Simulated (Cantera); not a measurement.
# Reactions in the system Cr-N-O

Standard-state values (1 bar) from the NASA 1993 polynomials, evaluated with Cantera. Values are per mole of reaction as written; species without (g) are pure solids or liquids, kept so even where they would boil at 1 bar.

O(g) + 2 CrN ⇌ 2 Cr + N2O(g)

| T (K) | ΔH° (kJ) | ΔS° (J/K) | ΔG° (kJ) | log10 K |
|---|---|---|---|---|
| 925 | 55.0 | 7.3 | 48.2 | -2.72 |
| 975 | 54.5 | 6.8 | 47.8 | -2.56 |
| 1025 | 54.1 | 6.4 | 47.5 | -2.42 |
| 1075 | 53.8 | 6.1 | 47.2 | -2.29 |
| 1125 | 53.5 | 5.9 | 46.9 | -2.18 |
| 1175 | 53.3 | 5.7 | 46.6 | -2.07 |
| 1225 | 53.2 | 5.6 | 46.3 | -1.97 |
| 1275 | 53.2 | 5.6 | 46.0 | -1.89 |

5 O(g) + Cr2N ⇌ Cr2O3 + NO2(g)

```csv
T (K),ΔH° (kJ),ΔS° (J/K),ΔG° (kJ),log10 K
925,-2233.3,-573.2,-1703.1,96.17
975,-2234.1,-574.0,-1674.4,89.70
1025,-2234.8,-574.7,-1645.7,83.86
1075,-2235.6,-575.5,-1617.0,78.57
1125,-2236.4,-576.2,-1588.2,73.74
1175,-2237.2,-576.9,-1559.3,69.32
1225,-2238.0,-577.6,-1530.5,65.26
1275,-2238.9,-578.3,-1501.6,61.52
```

2 NO2(g) + Cr2O3 ⇌ 2 CrO3(g) + N2O(g)

```
T (K)  ΔH° (kJ)  ΔS° (J/K)  ΔG° (kJ)  log10 K
-----  --------  ---------  --------  -------
925       548.8      165.6     395.6   -22.34
975       547.8      164.6     387.3   -20.75
1025      546.8      163.6     379.1   -19.32
1075      545.8      162.6     371.0   -18.03
1125      544.8      161.7     362.9   -16.85
1175      543.7      160.8     354.8   -15.77
1225      542.6      159.9     346.8   -14.79
1275      541.6      159.0     338.8   -13.88
```
